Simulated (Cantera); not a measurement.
Input (Python, Cantera) and output of one run.

```python
import numpy as np
import cantera as ct

gas_names = """
    C CF CF2 CF3 CF4 CH CHF3 CH2 CH2F2 CH3 CH3F CH4 C2 C2F2 C2F4 C2H C2HF C2H2,acetylene C2H2,vinylidene
    C2H3,vinyl C2H4 C2H5 C2H6 C3 C3H3,propargyl C3H4,allene C3H4,propyne C3H4,cyclo- C3H5,allyl
    C3H6,propylene C3H6,cyclo- C3H7,n-propyl C3H7,i-propyl C3H8 C4 C4H2 C4H4,1,3-cyclo- C4H6,butadiene
    C4H6,2-butyne C4H6,cyclo- C4H8,1-butene C4H8,cis2-buten C4H8,tr2-butene C4H8,isobutene C4H8,cyclo-
    C4H9,n-butyl C4H9,i-butyl C4H9,s-butyl C4H9,t-butyl C4H10,isobutane C4H10,n-butane C5 C5H6,1,3cyclo-
    C5H8,cyclo- C5H10,1-pentene C5H10,cyclo- C5H11,pentyl C5H11,t-pentyl C5H12,n-pentane C5H12,i-pentane
    CH3C(CH3)2CH3 C6H2 C6H5,phenyl C6H6 C6H10,cyclo- C6H12,1-hexene C6H12,cyclo- C6H13,n-hexyl
    C7H7,benzyl C7H8 C7H14,1-heptene C7H15,n-heptyl C7H16,n-heptane C8H8,styrene C8H10,ethylbenz
    C8H16,1-octene C8H17,n-octyl C8H18,isooctane C8H18,n-octane C9H19,n-nonyl C10H8,naphthale
    C10H21,n-decyl C12H9,o-bipheny C12H10,bipheny F F2 H HF H2 H2F2 H3F3 H4F4 H5F5 H6F6 H7F7
""".split()
cond_names = """
    C(gr) C6H6(L) C7H8(L) C8H18(L),n-octa
""".split()


def load(file, names, dense=False):
    # The tables refer to 1 bar. Condensed volumes are neglected.
    table = {s.name: s for s in ct.Species.list_from_file(file)}
    out = []
    for n in names:
        d = dict(table[n].input_data)
        d["thermo"] = dict(d["thermo"], **{"reference-pressure": 1e5})
        if dense:
            d["equation-of-state"] = {"model": "constant-volume", "density": "1e6 g/cm^3"}
        out.append(ct.Species.from_dict(d))
    return out


gas = ct.Solution(thermo="ideal-gas", species=load("nasa_gas.yaml", gas_names))
cond = {s.name: ct.Solution(thermo="fixed-stoichiometry", species=[s], name=s.name)
        for s in load("nasa_condensed.yaml", cond_names, dense=True)}
atoms = {
    'CHF3': {'C': 1, 'H': 1, 'F': 3},
    'H2': {'H': 2},
}
top_T = {'C(gr)': 4500}  # K; cautious upper limits of use, not melting points


def equilibrate(T, P, feed):
    n = {}
    for name, mol in feed.items():
        for a, k in atoms[name].items():
            n[a] = n.get(a, 0.0) + k * mol
    gas.TPX = T, P, n
    mass = sum(n.values()) * gas.mean_molecular_weight
    gas.equilibrate("TP")
    valid = [c for c in cond.values() if c.min_temp <= T <= top_T.get(c.name, c.max_temp)]
    mix = ct.Mixture([(gas, mass / gas.mean_molecular_weight)] + [(c, 0.0) for c in valid])
    mix.T, mix.P = T, P
    mix.equilibrate("TP", solver="vcs", rtol=1e-11, max_steps=5000)
    return mix


results = []
feed = {'CHF3': 1, 'H2': 5.4}  # mol
T = 1423  # K
P = 3.6  # Pa
mix = equilibrate(T, P, feed)
results.append((T, P, feed, dict(zip(mix.species_names, mix.species_moles))))
print(gas.report(threshold=1e-06))
for i in range(1, mix.n_phases):
    print(f"{mix.phase(i).name:16s} {mix.phase_moles(i):12.5e} mol")
```

Result:

```
       temperature   1423 K
          pressure   3.6 Pa
           density   2.8314e-06 kg/m^3
  mean mol. weight   9.3055 kg/kmol
   phase of matter   gas

                          1 kg             1 kmol
                     ---------------   ---------------
          enthalpy       -8.2143e+06       -7.6439e+07  J
   internal energy       -9.4858e+06        -8.827e+07  J
           entropy             30665        2.8535e+05  J/K
    Gibbs function        -5.185e+07       -4.8249e+08  J
 heat capacity c_p            3439.3             32004  J/K
 heat capacity c_v            2545.8             23690  J/K

                      mass frac. Y      mole frac. X     chem. pot. / RT
                     ---------------   ---------------   ---------------
    C2H2,acetylene        5.7055e-06         2.039e-06            -33.39
                 H        9.2416e-05        0.00085315           -14.602
                HF           0.87123           0.40523           -57.802
                H2           0.12867           0.59391           -29.204
     [  +91 minor]        1.0431e-07         5.879e-08

C(gr)             9.99969e-01 mol
```

Cantera equilibrium calculation (NASA polynomials, part measured and part estimated; ideal gas, pure solids and liquids).
